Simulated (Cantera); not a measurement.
Source: NASA polynomial tables (part measured, part estimated), evaluated in Cantera. Values are per mole of reaction as written; species without (g) are pure solids or liquids, kept so even where they would boil at 1 bar. TiO: taken at fixed stoichiometry.

Between 750 and 1500 K, where is each reaction favourable under standard conditions?
- 6 TiO + 2 H₂O₂(g) + C₂H₂(g) = 2 CH₃(g) + 2 Ti₃O₅
- 2 C₂H₂(g) + TiO = Ti + 3 C + CH₃OH(g)
- 2 CO(g) + 3 H₂(g) + 2 TiO = 2 CH₃(g) + 2 TiO₂


- 6 TiO + 2 H₂O₂(g) + C₂H₂(g) = 2 CH₃(g) + 2 Ti₃O₅: ΔG° is -1174 kJ at 750 K and -1048 kJ at 1500 K; it stays negative (K > 1). ΔH° is -1326 kJ and ΔS° -185 J/K at 1500 K.
- 2 C₂H₂(g) + TiO = Ti + 3 C + CH₃OH(g): ΔG° is 4 kJ at 750 K and 137 kJ at 1500 K; it stays positive (K < 1). ΔH° is -134 kJ and ΔS° -180 J/K at 1500 K.
- 2 CO(g) + 3 H₂(g) + 2 TiO = 2 CH₃(g) + 2 TiO₂: ΔG° is -7 kJ at 750 K and 289 kJ at 1500 K; it changes sign between 750 and 825 K. ΔH° is -314 kJ and ΔS° -402 J/K at 1500 K.
